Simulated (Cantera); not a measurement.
Cantera with NASA thermochemical tables; ideal gases at 1 bar, condensed phases pure. Values are per mole of reaction as written; species without (g) are pure solids or liquids, kept so even where they would boil at 1 bar.

CrO3(g) + CrN → 3 O(g) + Cr2N, with ΔH° = 1032.2 kJ and ΔS° = 244.8 J/K at 300 K.

**Question.** How far is the shortcut ΔG° ≈ ΔH°(300 K) − T·ΔS°(300 K) from the full temperature-dependent value at 525, 625, 725, 825, 925 K?

**Answer.** 
| T (K) | shortcut (kJ) | full (kJ) | difference (kJ) | difference in log10 K |
|---|---|---|---|---|
| 525 | 903.7 | 902.0 | 1.7 | -0.17 |
| 625 | 879.2 | 876.0 | 3.2 | -0.27 |
| 725 | 854.7 | 849.6 | 5.1 | -0.36 |
| 825 | 830.2 | 823.0 | 7.2 | -0.45 |
| 925 | 805.7 | 796.2 | 9.5 | -0.54 |
The shortcut ignores the heat-capacity change of the reaction.
